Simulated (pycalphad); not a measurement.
**Effect of Ti content in Si-Ti**

Computed with pycalphad from the COST 507 light-alloy database (1999), at 1 atm. The data set is of 1999 and partly superseded. Amounts are mole fractions of atoms. Diffusion is slow at the low end, where real alloys seldom reach equilibrium.

```json
[
 {"alloy": "Si-18.85Ti (at.%)", "liquidus (K)": "1609", "first solid": "SI2TI", "solidus (K)": "1604", "phases at 680 K": "SI2TI 0.57, diamond (Si) 0.43"},
 {"alloy": "Si-37.7Ti (at.%)", "liquidus (K)": "1790", "first solid": "SITI", "solidus (K)": "1747", "phases at 680 K": "SI2TI 0.74, SITI 0.26"},
 {"alloy": "Si-56.55Ti (at.%)", "liquidus (K)": "2341", "first solid": "SI3TI5", "solidus (K)": "2193", "phases at 680 K": "SI4TI5 0.85, SI3TI5 0.15"}
]
```

Database names, with the compositions (at.%) that they take in these runs: SI2TI: Si 67 Ti 33; SITI: Si 50 Ti 50; SI3TI5: Ti 60-62 Si 38-40; SI4TI5: Ti 56 Si 44.
